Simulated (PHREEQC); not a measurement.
0.97 g of hydrous ferric oxide (600 m²/g; 0.2 weak and 0.005 strong sites per Fe, Dzombak-Morel constants, diffuse double layer) in 1 kg of water with 0.001 mol/kgw of an inert sodium salt and 0.0038 mmol/kgw CdCl2 and 0.75 mmol/kgw MnCl2, at 25 °C; the pH is set by adding NaOH or the inert anion's acid. The system is closed to oxygen. The system is closed to CO2. No solid was allowed to form.

Base run: PHREEQC, ion-association model, wateq4f.dat. Each further column changes one thing. The table gives Cd sorbed (%).

```tsv
pH	base	no electrostatic term (-no_edl)	background salt from 0.001 to 0.0001 mol/kgw	oxide from 0.97 to 4.8 g/kgw
4	0.0	0.1	0.0	0.1
4.5	0.2	0.6	0.2	1.0
5.5	8.6	21.2	8.4	32.2
6	25.1	35.9	24.9	65.4
7	59.1	86.7	59.2	93.1
7.5	82.8	96.9	82.8	98.9
8.5	98.9	99.7	99.0	100.0
9	99.9	99.8	99.9	100.0
10	100.0	99.8	100.0	100.0
10.5	100.0	99.4	100.0	100.0
11.5	100.0	77.9	100.0	100.0
12	100.0	26.8	100.0	100.0
```

 In at least one series the solution becomes supersaturated in solids that the run did not let form, among them Pyrochroite, Cd(OH)2.
